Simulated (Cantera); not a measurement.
Charge: 1 mol acetone, 0.75 mol H2O, at 1.50 mbar.

These are equilibrium values from Cantera (NASA tables, ideal gas, pure condensed phases), not measurements of a reactor. Candidate condensed phases: C, C6H6, C7H8, C8H18, H2O; 110 gas species. The feed counts by its element totals alone. Rates play no part. All values below are at 2973 K.

Base state: H 0.720, CO 0.186, H2 0.0368, C3 0.0329, C 0.0155, C2 0.00557, C2H 0.00242, C2H2 (acetylene) 0.000751 (mole fractions); condensed: gas only.

Q: What changes in the equilibrium state with this change: acetone replaced by CO?

A: 
```
species   before    after
-------  -------  -------
H          0.720    0.438
CO         0.186    0.316
O        1.21e-8    0.211
C3        0.0329    <1e-9
OH       1.01e-9   0.0107
C         0.0155  1.51e-9
H2        0.0368   0.0136
O2         <1e-9  0.00631
C2       0.00557    <1e-9
CO2        <1e-9  0.00323
C2H      0.00242    <1e-9
```

Q: What changes in the equilibrium state with this change: acetone replaced by CH3OH?

A: 
```
species   before    after
-------  -------  -------
H          0.720    0.713
CO         0.186    0.144
O        1.21e-8   0.0960
C3        0.0329    <1e-9
C         0.0155  1.52e-9
H2        0.0368   0.0361
OH       1.01e-9  0.00792
C2       0.00557    <1e-9
C2H      0.00242    <1e-9
O2         <1e-9  0.00130
H2O        <1e-9  0.00123
```
